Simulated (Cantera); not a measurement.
Input (Python, Cantera):

```python
import numpy as np
import cantera as ct

gas = ct.Solution("gri30.yaml")


def delay(T, t_max=10):
    gas.TPX = T, 340000, {'C2H4': 1, 'O2': 7.14, 'N2': 26.9}
    reactor = ct.IdealGasReactor(gas, clone=False)
    net = ct.ReactorNet([reactor])
    net.rtol, net.atol = 1e-8, 1e-16
    while net.time < t_max:
        t_old, T_old = net.time, reactor.T
        net.step()
        if reactor.T > T + 400:  # ignition: a rise of 400 K
            return t_old + (T + 400 - T_old) / (reactor.T - T_old) * (net.time - t_old)
    return np.nan


taus = []
for T in [1100, 1200, 1300, 1400, 1500, 1600, 1700, 1800, 1900, 2000]:
    taus.append(delay(T))
    print(f"T0 = {T:6g} K   tau = {taus[-1]:.4e} s")
```

It prints:

```
T0 =   1100 K   tau = 8.0405e-03 s
T0 =   1200 K   tau = 5.2777e-04 s
T0 =   1300 K   tau = 6.7593e-05 s
T0 =   1400 K   tau = 2.6474e-05 s
T0 =   1500 K   tau = 1.4867e-05 s
T0 =   1600 K   tau = 9.6720e-06 s
T0 =   1700 K   tau = 6.8172e-06 s
T0 =   1800 K   tau = 5.0515e-06 s
T0 =   1900 K   tau = 3.8713e-06 s
T0 =   2000 K   tau = 3.0392e-06 s
```

Cantera simulation using GRI-Mech 3.0 (53 species, 325 reactions); the numbers are that mechanism's predictions, not measurements. GRI-Mech 3.0 was tuned for natural gas; its chemistry of ethylene as a main component is partial and can be far from experiment.
